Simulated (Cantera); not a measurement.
A closed system holds: 1 mol TiCl4, 0.12 mol H2O, 99 mol N2, held at 1975 K and 58000 Pa.

These are equilibrium values from Cantera (NASA tables, ideal gas, pure condensed phases), not measurements of a reactor. Candidate condensed phases: H2O, NH4Cl, Ti, TiCl2, TiCl3, TiCl4, TiN, TiO, TiO2, Ti2O3, Ti3O5, Ti4O7; 38 gas species. The tables' values for TiCl2 are old estimates; treat these amounts as uncertain. Condensed phases not in the tables: Magnéli phases beyond Ti4O7. Equilibrium is a limit: real reactors are often held back by kinetics, nucleation or transport.

Base state: N2 0.983, Cl 0.00520, TiCl3 0.00492, TiCl4 0.00413, HCl 0.00238, TiOCl2 0.000345, TiCl2 5.09e-5, Cl2 3.49e-5 (mole fractions); condensed: Ti4O7(l).

Problem. What changes in the equilibrium state with this change: temperature from 1975 K to 1450 K?

Solution. 
```json
[
 {"species": "N2", "before": "0.983", "after": "0.988"},
 {"species": "TiCl4", "before": "0.00413", "after": "0.00921"},
 {"species": "HCl", "before": "0.00238", "after": "0.00240"},
 {"species": "Cl", "before": "0.00520", "after": "0.000158"},
 {"species": "TiCl2", "before": "5.09e-5", "after": "5.25e-9"},
 {"species": "TiOCl2", "before": "0.000345", "after": "7.74e-7"},
 {"species": "TiCl3", "before": "0.00492", "after": "0.000175"},
 {"species": "Ti4O7(l), mol", "before": "0.0121", "after": "0"},
 {"species": "TiO2(rutile), mol", "before": "0", "after": "0.0600"}
]
```
